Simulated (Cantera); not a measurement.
What does this Cantera script print?

```python
import numpy as np
import cantera as ct

gas = ct.Solution("gri30.yaml")
gas.TPX = 625, 680000, {'C2H6': 1, 'O2': 2.5, 'N2': 12.2}
inlet = ct.Reservoir(gas, clone=True)
gas.equilibrate("HP")  # start burning
reactor = ct.IdealGasConstPressureReactor(gas, energy="on", clone=False)
exhaust = ct.Reservoir(gas, clone=True)
tau = [0.37, 0.14, 0.052, 0.02, 0.0074, 0.0028, 0.0011, 0.0004, 0.00015, 5.7e-05, 2.1e-05, 8.1e-06][0]
for a, b in ((inlet, reactor), (reactor, exhaust)):
    ct.MassFlowController(a, b, mdot=lambda t: reactor.mass / tau)
net = ct.ReactorNet([reactor])
show = ['C2H6', 'O2', 'C2H2', 'H', 'H2O', 'HO2', 'C2H']

rows = []
print(f"{'tau/s':>10s}{'T/K':>9s}" + "".join(f"{s:>11s}" for s in show))
for tau in [0.37, 0.14, 0.052, 0.02, 0.0074, 0.0028, 0.0011, 0.0004, 0.00015, 5.7e-05, 2.1e-05, 8.1e-06]:
    net.initial_time = 0.0
    net.advance(30 * tau)
    before = gas.X
    net.advance(40 * tau)
    drift = np.max(np.abs(gas.X - before) / (gas.X + 1e-9))
    rows.append([gas.T, *gas[show].X, drift])
    print(f"{tau:10.3e}{gas.T:9.1f}" + "".join(f"{x:11.3e}" for x in gas[show].X))
```

Output:

```
     tau/s      T/K       C2H6         O2       C2H2          H        H2O        HO2        C2H
 3.700e-01   2046.4  1.148e-07  1.744e-05  3.235e-05  2.169e-04  1.300e-01  5.419e-09  3.470e-09
 1.400e-01   2046.6  3.086e-07  4.302e-05  8.727e-05  2.297e-04  1.301e-01  1.361e-08  1.002e-08
 5.200e-02   2047.2  8.553e-07  1.069e-04  2.328e-04  2.465e-04  1.304e-01  3.520e-08  2.931e-08
 2.000e-02   2047.6  2.263e-06  2.483e-04  5.261e-04  2.729e-04  1.309e-01  8.776e-08  7.603e-08
 7.400e-03   2046.1  5.981e-06  5.591e-04  9.907e-04  3.223e-04  1.316e-01  2.261e-07  1.769e-07
 2.800e-03   2040.2  1.465e-05  1.140e-03  1.498e-03  4.097e-04  1.322e-01  5.721e-07  3.511e-07
 1.100e-03   2027.7  3.326e-05  2.122e-03  1.946e-03  5.483e-04  1.324e-01  1.414e-06  6.130e-07
 4.000e-04   2001.2  8.154e-05  4.151e-03  2.402e-03  7.478e-04  1.320e-01  3.903e-06  9.988e-07
 1.500e-04   1940.3  2.356e-04  9.150e-03  2.962e-03  8.588e-04  1.299e-01  1.228e-05  1.266e-06
 5.700e-05    625.0  6.369e-02  1.592e-01 -4.992e-18  7.746e-28 -2.343e-16 -3.095e-19 -2.203e-42
 2.100e-05    625.0  6.369e-02  1.592e-01 -5.799e-21  7.732e-28 -2.722e-19 -2.150e-22 -1.526e-48
 8.100e-06    625.0  6.369e-02  1.592e-01 -3.663e-22  7.706e-28 -1.719e-20  7.240e-24 -5.618e-50
```

Cantera simulation using GRI-Mech 3.0 (53 species, 325 reactions); the numbers are that mechanism's predictions, not measurements.
